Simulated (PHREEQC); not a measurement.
Part of a PHREEQC output (ion-association model, wateq4f.dat) (species under 1e-09 mol/kgw left out):

```
Initial solution 1.

-----------------------------Solution composition------------------------------

	Elements           Molality       Moles

	Ca                9.800e-02   9.800e-02
	Cl                1.960e-01   1.960e-01
	F                 3.700e-05   3.700e-05
	Mg                8.100e-04   8.100e-04
	Na                3.700e-05   3.700e-05
	S(6)              8.100e-04   8.100e-04

----------------------------Description of solution----------------------------

                                       pH  =   6.942      Charge balance
                                       pe  =   4.000
                        Activity of water  =   0.995
                 Ionic strength (mol/kgw)  =   2.954e-01
                       Mass of water (kg)  =   1.000e+00
                 Total alkalinity (eq/kg)  =   1.467e-17
                       Temperature (°C)  =  20.00
                  Electrical balance (eq)  =  -3.381e-13
 Percent error, 100*(Cat-|An|)/(Cat+|An|)  =  -0.00
                               Iterations  =   5
                                  Total H  = 1.110124e+02
                                  Total O  = 5.550946e+01

----------------------------Distribution of species----------------------------

                                               Log       Log       Log    mole V
   Species          Molality    Activity  Molality  Activity     Gamma  cm³/mol

   H+              1.457e-07   1.142e-07    -6.837    -6.942    -0.106      0.00
   OH-             8.734e-08   5.914e-08    -7.059    -7.228    -0.169     (0)
   H2O             5.551e+01   9.950e-01     1.744    -0.002     0.000     18.05
Ca            9.800e-02
   Ca+2            9.754e-02   2.860e-02    -1.011    -1.544    -0.533     (0)
   CaSO4           4.548e-04   4.868e-04    -3.342    -3.313     0.030     (0)
   CaF+            6.248e-06   4.538e-06    -5.204    -5.343    -0.139     (0)
   CaOH+           5.614e-08   4.134e-08    -7.251    -7.384    -0.133     (0)
Cl            1.960e-01
   Cl-             1.960e-01   1.341e-01    -0.708    -0.873    -0.165     (0)
F             3.700e-05
   F-              3.030e-05   2.052e-05    -4.519    -4.688    -0.169     (0)
   CaF+            6.248e-06   4.538e-06    -5.204    -5.343    -0.139     (0)
   MgF+            4.510e-07   3.174e-07    -6.346    -6.498    -0.153     (0)
   HF              3.003e-09   3.215e-09    -8.522    -8.493     0.030     (0)
Mg            8.100e-04
   Mg+2            8.051e-04   2.567e-04    -3.094    -3.590    -0.496     (0)
   MgSO4           4.413e-06   4.723e-06    -5.355    -5.326     0.030     (0)
   MgF+            4.510e-07   3.174e-07    -6.346    -6.498    -0.153     (0)
   MgOH+           6.879e-09   5.130e-09    -8.162    -8.290    -0.127     (0)
Na            3.700e-05
   Na+             3.698e-05   2.689e-05    -4.432    -4.570    -0.138     (0)
   NaSO4-          1.612e-08   1.168e-08    -7.793    -7.933    -0.140     (0)
S(6)          8.100e-04
   CaSO4           4.548e-04   4.868e-04    -3.342    -3.313     0.030     (0)
   SO4-2           3.508e-04   8.946e-05    -3.455    -4.048    -0.593     (0)
   MgSO4           4.413e-06   4.723e-06    -5.355    -5.326     0.030     (0)
   NaSO4-          1.612e-08   1.168e-08    -7.793    -7.933    -0.140     (0)
   HSO4-           1.269e-09   8.928e-10    -8.897    -9.049    -0.153     (0)

------------------------------Saturation indices-------------------------------

  Phase               SI** log IAP   log K(293 K,   1 atm)

  Brucite          -6.89     10.29   17.18  Mg(OH)2
  Epsomite         -5.48     -7.65   -2.18  MgSO4:7H2O
  Fluorite         -0.26    -10.92  -10.66  CaF2
  Gypsum           -1.02     -5.60   -4.58  CaSO4:2H2O
  H2(g)           -21.88    -25.01   -3.13  H2
  H2O(g)           -1.64     -0.00    1.64  H2O
  Halite           -7.01     -5.44    1.57  NaCl
  Mirabilite      -11.86    -13.21   -1.35  Na2SO4:10H2O
  O2(g)           -41.15    -44.00   -2.85  O2
  Portlandite     -10.85     12.34   23.19  Ca(OH)2
  Thenardite      -13.02    -13.19   -0.17  Na2SO4

**For a gas, SI = log10(fugacity). Fugacity = pressure * phi / 1 atm.
  For ideal gases, phi = 1.
```

Question: What share of the F does its main species hold, and what mean charge does dissolved F carry?

Answer: F- holds 82 % of the F; over all its species the charge per F is -0.64.

This is a speciation only: nothing precipitates in the calculation. Rows of some solids may be left out of the saturation table. The pe isn't typed and stays at its default of 4, so the indices of metals, sulfur and redox gases mean little.
